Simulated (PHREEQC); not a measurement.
H2SO4 is added in steps, without added water, to 1 kg of water holding 83 mmol/kgw TMAH, 0.00037 mmol/kgw H4SiO4 and 3.3 mmol/kgw CuSO4, at 90 °C. Oxygen alone is held at its pressure in air (log pO2 = -0.68). No CO2 enters from the air. Solids allowed: Cu(OH)2, Brochantite, Antlerite, Chalcedony, Chalcanthite. Others were left out.

Base run: PHREEQC, ion-association model, wateq4f.dat. Each further column changes one thing. The table gives pH.

| H2SO4 added (mol) | base | H4SiO4 left out | 0.092 mol/kgw HBr added | no solid may form |
|---|---|---|---|---|
| 0 | 11.19 | 11.19 | [?] | 11.19 |
| 0.004833 | 11.13 | 11.13 | [?] | 11.13 |
| 0.009667 | 11.06 | 11.06 | [?] | 11.06 |
| 0.0145 | 10.97 | 10.97 | [?] | 10.97 |
| 0.01933 | 10.87 | 10.87 | [?] | 10.87 |
| 0.02417 | 10.74 | 10.74 | 1.57 | 10.74 |
| 0.029 | 10.55 | 10.55 | 1.51 | 10.55 |
| 0.03383 | 10.23 | 10.23 | 1.46 | 10.23 |
| 0.03867 | 5.41 | 5.41 | [?] | 8.83 |
| 0.0435 | 3.41 | 3.41 | 1.37 | 3.41 |
| 0.04833 | 2.84 | 2.84 | 1.33 | 2.84 |
| 0.05317 | 2.58 | 2.58 | 1.30 | 2.58 |
| 0.058 | 2.40 | 2.40 | 1.27 | 2.40 |

**Question.** Complete the blanks.

**Answer.** 
- 0, 0.092 mol/kgw HBr added: 2.24
- 0.004833, 0.092 mol/kgw HBr added: 1.98
- 0.009667, 0.092 mol/kgw HBr added: 1.83
- 0.0145, 0.092 mol/kgw HBr added: 1.72
- 0.01933, 0.092 mol/kgw HBr added: 1.64
- 0.03867, 0.092 mol/kgw HBr added: 1.41

(CH3)4N+ isn't in the database: it is added as a free cation with an ion size of 4 Å. At this temperature some constants are extrapolated from 25 °C, and those without enthalpy data are left unchanged. The database's constant for dissolved Cu(OH)2 is higher than later reviews accept. In at least one series the solution becomes supersaturated in solids that the run did not let form, among them Cu(OH)2, Brochantite, Antlerite. Solids allowed in the column 'H4SiO4 left out': Cu(OH)2, Brochantite, Antlerite, Chalcanthite.
